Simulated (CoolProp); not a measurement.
A single-stage vapour-compression cycle with the fluid: evaporating at 302.15 K (dew point), condensing at 339.15 K (bubble point), superheat 5 K, subcooling 0 K, compressor efficiency 0.85, no pressure losses. The same conditions are run with several fluids, on thermodynamics alone (safety and materials aside).

Computed with CoolProp (reference Helmholtz-energy equation of state of each fluid (cyclopropane: Polt 1992; R1234ze(Z): Akasaka 2019; n-perfluorohexane: Gao 2022; isohexane: Lemmon 2006; R113: Marx 1992; R1336mzz(E): Akasaka 2023)). The equations of Platzer and Polt are older, rougher fits.

| fluid | cooling COP | pressure ratio | discharge temperature (K) | refrigerating effect (kJ/kg) | volumetric capacity (kJ/m³) |
|---|---|---|---|---|---|
| cyclopropane | 5.69 | 2.37 | 357.0 | 314 | 4800 |
| R1234ze(Z) | 5.86 | 2.98 | 346.8 | 158 | 1550 |
| n-perfluorohexane | 5.04 | 3.88 | 339.1 | 56.2 | 267 |
| isohexane | 5.91 | 3.65 | 339.2 | 266 | 305 |
| R113 | 6.00 | 3.43 | 339.4 | 119 | 467 |
| R1336mzz(E) | 5.42 | 3.01 | 339.1 | 99.0 | 1540 |

The compression ends wet for: n-perfluorohexane; isohexane; R1336mzz(E).
